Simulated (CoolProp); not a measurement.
The fluid at 325.05 K and 0.01 MPa flows at 0.37 m/s in a round tube of 6 mm bore and 15 µm roughness, fully developed (64/Re and Nu = 3.66 if laminar; Colebrook and Gnielinski if turbulent). The same conditions are run with several fluids, on thermodynamics alone (safety and materials aside).

Computed with CoolProp (reference Helmholtz-energy equation of state of each fluid (ethanol: Schroeder 2014; dry air: Lemmon 2000; R1234ze(E): Thol 2016; CH2F2 (R32): Tillner-Roth 1997; R22: Kamei 1995)). Blends and air are pseudo-pure fits.

Q: Rank ethanol, dry air, R1234ze(E), CH2F2 (R32), R22 by Reynolds number, highest first.

A: R1234ze(E) (69.6), R22 (47.3), ethanol (39.6), CH2F2 (R32) (29.4), dry air (12.1)

| fluid | Darcy friction factor | pressure drop (Pa/m) | heat-transfer coefficient (W/(m² K)) | mass flow (kg/h) |
|---|---|---|---|---|
| ethanol | 1.62 | 3.16 | 10.9 | 0.00645 |
| dry air | 5.30 | 6.48 | 17.2 | 0.00404 |
| R1234ze(E) | 0.919 | 4.43 | 9.79 | 0.0159 |
| CH2F2 (R32) | 2.18 | 4.79 | 9.54 | 0.00726 |
| R22 | 1.35 | 4.94 | 8.10 | 0.0121 |

Transport values come from each fluid's own correlations; those of R1234ze(E), CH2F2 (R32), R22 are estimates that may be off by 10 % or more.
